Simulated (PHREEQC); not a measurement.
Predominance of Cd at 25 °C: total Cd 4e-06 mol/kgw, in an inert sodium salt; pH is set by adding NaOH or an inert acid, and the ionic strength runs from 0.010 to 0.54 mol/kgw over the map. No CO2 enters from the air. The second axis is log10 of total C(4) in mol/kgw; Cd is present as Cd, under 0.21 atm of O2. Solids allowed: Cd(OH)2, Otavite. Others were left out.  Each point names the form that holds most of the Cd.

Equilibrium calculation in PHREEQC: ion-association model, wateq4f.dat.

```
log total C(4) | pH from 4 to 13 in steps of 0.56
    -1 | A A A A B B B B B B B B B B C C C
 -1.33 | A A A A B B B B B B B B B B C C C
 -1.67 | A A A A A B B B B B B B B B C C C
    -2 | A A A A A B B B B B B B B B C C C
 -2.33 | A A A A A B B B B B B B B B C C C
 -2.67 | A A A A A A B B B B B B B B C C C
    -3 | A A A A A A B B B B B B B C C C C
 -3.33 | A A A A A A A B B B B B B C C C C
 -3.67 | A A A A A A A B B B B B B C C C C
    -4 | A A A A A A A A B B B B C C C C C
 -4.33 | A A A A A A A A A B B B C C C C C
 -4.67 | A A A A A A A A A B B B C C C C C
    -5 | A A A A A A A A A A B C C C C C C
```

Key: A = Cd+2, B = Otavite (solid), C = Cd(OH)2 (solid).

Phases and species missing from the database can't appear, and slow reactions may keep a real system off this map.
